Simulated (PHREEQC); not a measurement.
Part of a PHREEQC output (ion-association model, phreeqc.dat) (species under 1e-09 mol/kgw left out):

```
Initial solution 1.

-----------------------------Solution composition------------------------------

	Elements           Molality       Moles

	Cl                1.000e-04   1.000e-04
	Mg                1.900e-04   1.900e-04
	Mn(2)             1.600e-03   1.600e-03
	S(6)              1.790e-03   1.790e-03

----------------------------Description of solution----------------------------

                                       pH  =   4.078      Charge balance
                                       pe  =   4.000
    Specific Conductance (µS/cm,  25°C)  = 403
                        Density (g/cm³)  =   0.99731
                               Volume (L)  =   1.00296
                        Activity of water  =   1.000
                 Ionic strength (mol/kgw)  =   6.318e-03
                       Mass of water (kg)  =   1.000e+00
                 Total alkalinity (eq/kg)  =  -1.000e-04
                       Temperature (°C)  =  25.00
                  Electrical balance (eq)  =   4.125e-12
 Percent error, 100*(Cat-|An|)/(Cat+|An|)  =   0.00
                               Iterations  =   8
                                  Total H  = 1.110125e+02
                                  Total O  = 5.551338e+01

----------------------------Distribution of species----------------------------

                                               Log       Log       Log    mole V
   Species          Molality    Activity  Molality  Activity     Gamma  cm³/mol

   H+              9.016e-05   8.359e-05    -4.045    -4.078    -0.033      0.00
   H2O             5.551e+01   9.999e-01     1.744    -0.000     0.000     18.07
Cl            1.000e-04
   Cl-             9.959e-05   9.147e-05    -4.002    -4.039    -0.037     18.12
   MnCl+           4.101e-07   3.776e-07    -6.387    -6.423    -0.036     -3.05
Mg            1.900e-04
   Mg+2            1.599e-04   1.157e-04    -3.796    -3.937    -0.141    -21.67
   MgSO4           3.014e-05   3.018e-05    -4.521    -4.520     0.001      5.84
Mn(2)         1.600e-03
   Mn+2            1.399e-03   1.013e-03    -2.854    -2.994    -0.140    -20.12
   MnSO4           2.003e-04   2.006e-04    -3.698    -3.698     0.001     22.54
   MnCl+           4.101e-07   3.776e-07    -6.387    -6.423    -0.036     -3.05
S(6)          1.790e-03
   SO4-2           1.550e-03   1.113e-03    -2.810    -2.953    -0.144     14.69
   MnSO4           2.003e-04   2.006e-04    -3.698    -3.698     0.001     22.54
   MgSO4           3.014e-05   3.018e-05    -4.521    -4.520     0.001      5.84
   HSO4-           9.843e-06   9.047e-06    -5.007    -5.043    -0.037     40.32

------------------------------Saturation indices-------------------------------

  Phase               SI** log IAP   log K(298 K,   1 atm)

  H2(g)           -16.20    -19.31   -3.10  H2
  H2O(g)           -1.50     -0.00    1.50  H2O
  Hausmannite     -29.39     31.64   61.03  Mn3O4
  Manganite       -12.10     13.24   25.34  MnOOH
  O2(g)           -50.88    -53.77   -2.89  O2
  Pyrochroite     -10.04      5.16   15.20  Mn(OH)2
  Pyrolusite      -20.06     21.32   41.38  MnO2:H2O

**For a gas, SI = log10(fugacity). Fugacity = pressure * phi / 1 atm.
  For ideal gases, phi = 1.
```

### Question
What share of the Mn does its main species hold, and what mean charge does dissolved Mn carry?

### Answer
Mn+2 holds 87 % of the Mn; over all its species the charge per Mn is 1.75.

This is a speciation only: nothing precipitates in the calculation. Rows of some solids may be left out of the saturation table. The pe isn't typed and stays at its default of 4, so the indices of metals, sulfur and redox gases mean little.
